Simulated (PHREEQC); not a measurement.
PHREEQC input (ion-association model, wateq4f.dat):

```
SOLUTION 1
  temp 25
  units mol/kgw
  pH 7 charge
  F 0.027
  Si 0.0011
  N(-3) 0.0022
  As(5) 7.8e-05
  K 0.0027
END
```

Output (species under 1e-10 mol/kgw left out):

```
Initial solution 1.

-----------------------------Solution composition------------------------------

	Elements           Molality       Moles

	As(5)             7.800e-05   7.800e-05
	F                 2.700e-02   2.700e-02
	K                 2.700e-03   2.700e-03
	N(-3)             2.200e-03   2.200e-03
	Si                1.100e-03   1.100e-03

----------------------------Description of solution----------------------------

                                       pH  =   2.662      Charge balance
                                       pe  =   4.000
                        Activity of water  =   1.000
                 Ionic strength (mol/kgw)  =   8.372e-03
                       Mass of water (kg)  =   1.000e+00
                 Total alkalinity (eq/kg)  =  -2.218e-02
                       Temperature (°C)  =  25.00
                  Electrical balance (eq)  =  -3.469e-18
 Percent error, 100*(Cat-|An|)/(Cat+|An|)  =  -0.00
                               Iterations  =  13
                                  Total H  = 1.110392e+02
                                  Total O  = 5.550653e+01

----------------------------Distribution of species----------------------------

                                               Log       Log       Log    mole V
   Species          Molality    Activity  Molality  Activity     Gamma  cm³/mol

   H+              2.372e-03   2.180e-03    -2.625    -2.662    -0.037      0.00
   H2O             5.551e+01   9.995e-01     1.744    -0.000     0.000     18.07
As(5)         7.800e-05
   H2AsO4-         5.593e-05   5.083e-05    -4.252    -4.294    -0.041     (0)
   H3AsO4          2.207e-05   2.211e-05    -4.656    -4.655     0.001     (0)
   HAsO4-2         2.364e-09   1.613e-09    -8.626    -8.792    -0.166     (0)
F             2.700e-02
   HF              1.409e-02   1.412e-02    -1.851    -1.850     0.001     (0)
   F-              4.759e-03   4.318e-03    -2.323    -2.365    -0.042     (0)
   SiF6-2          1.100e-03   7.570e-04    -2.959    -3.121    -0.162     (0)
   H2F2            5.183e-04   5.193e-04    -3.285    -3.285     0.001     (0)
   HF2-            2.577e-04   2.339e-04    -3.589    -3.631    -0.042     (0)
K             2.700e-03
   K+              2.700e-03   2.451e-03    -2.569    -2.611    -0.042     (0)
N(-3)         2.200e-03
   NH4+            2.200e-03   2.000e-03    -2.658    -2.699    -0.041     (0)
   NH3             5.227e-10   5.227e-10    -9.282    -9.282     0.000     (0)
Si            1.100e-03
   SiF6-2          1.100e-03   7.570e-04    -2.959    -3.121    -0.162     (0)
   H4SiO4          3.405e-09   3.411e-09    -8.468    -8.467     0.001     (0)

------------------------------Saturation indices-------------------------------

  Phase               SI** log IAP   log K(298 K,   1 atm)

  As2O5(cr)       -17.54     -9.31    8.23  As2O5
  Chalcedony       -4.92     -8.47   -3.55  SiO2
  Cristobalite     -4.88     -8.47   -3.59  SiO2
  H2(g)           -13.32    -16.47   -3.15  H2
  H2O(g)           -1.51     -0.00    1.51  H2O
  NH3(g)          -11.05     -9.28    1.77  NH3
  O2(g)           -56.54    -59.43   -2.89  O2
  Quartz           -4.49     -8.47   -3.98  SiO2
  Silicagel        -5.45     -8.47   -3.02  SiO2
  SiO2(a)          -5.75     -8.47   -2.71  SiO2

**For a gas, SI = log10(fugacity). Fugacity = pressure * phi / 1 atm.
  For ideal gases, phi = 1.
```

Precipitation was switched off in this run. SiF6-2 is the database's only silicon fluoride. Rows of some solids may be left out of the saturation table. The pe isn't typed and stays at its default of 4, so the indices of metals, sulfur and redox gases mean little.
